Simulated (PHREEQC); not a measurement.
Synthetic water in mg/L, 54 °C, pH 6.51, pe 12.5:

| constituent | mg/L |
|---|---|
| Na | 886 |
| K | 125 |
| Ca | 329 |
| Mg | 203 |
| Cl | 1090 |
| S(6) as SO4 | 2020 |
| Alkalinity as HCO3 | 189 |
| Sr | 175 |
| Cd | 10.6 |

Valence states are taken as typed.

Computed with PHREEQC (ion-association model, wateq4f.dat).

Question: The ionic strength comes out as 0.0862 mol/kgw. What activity coefficients do KSO4-, Cd(SO4)2-2, Mg+2, Sr+2, CdHCO3+ get?

Answer: KSO4- 0.79, Cd(SO4)2-2 0.37, Mg+2 0.40, Sr+2 0.39, CdHCO3+ 0.78.

No solid was allowed to form. Examples of supersaturated solids here: Celestite, Otavite. Others may be too. Constants without temperature data keep their 25 °C values here.
